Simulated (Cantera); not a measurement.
A perfectly stirred reactor is fed with 0.238 % CH2O, 0.575 % O2, 99.2 % N2, at 10.0 bar; it is held at 1525 K, and followed from long to short residence time.

Cantera simulation using GRI-Mech 3.0 (53 species, 325 reactions); the numbers are that mechanism's predictions, not measurements.

One state of this run: x CH2O = 7.37e-7; x O2 = 0.00339; x HO2 = 4.37e-7; x CO2 = 0.00232; x H2O2 = 4.30e-9. x: mole fraction; the columns are a selection and need not sum to one.

**Question.** Which value of τ (s) does it belong to?
(A) 0.014
(B) 0.078
(C) 0.033
(D) 0.0027

**Answer.** B, 0.078
